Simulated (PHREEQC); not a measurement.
## Polishing slurry liquid: an equilibrium model

Solution (56 °C): 0.015 mol/kgw K2CO3 and 4.5e-05 mol/kgw CO2. Closed to the air; pH follows from the charge balance.

Equilibrium calculation in PHREEQC: ion-association model, wateq4f.dat.

Each row changes one thing in this solution. No solid was allowed to form.

```tsv
case	pH	ionic strength (mol/kgw)	CO3-2 (mol/kgw)	HCO3- (mol/kgw)	CO2 (mol/kgw)
as made	10.51	0.0420	0.0120	0.00304	1.51e-7
CO2 from 4.5e-05 to 4.05e-05 mol/kgw	10.51	0.0420	0.0120	0.00304	1.50e-7
0.0015 mol/kgw K2SO4 added	10.50	0.0461	0.0120	0.00303	1.51e-7
K2CO3 from 0.015 to 0.0225 mol/kgw	10.58	0.0638	0.0188	0.00370	1.50e-7
0.023 mol/kgw LiI added	10.48	0.0651	0.0121	0.00297	1.51e-7
CO2 replaced by NH4HCO3 at the same molality	10.51	0.0420	0.0120	0.00304	1.50e-7
K2CO3 left out	5.34	4.59e-6	7.06e-11	4.57e-6	4.04e-5
```

Constants without temperature data keep their 25 °C values here.
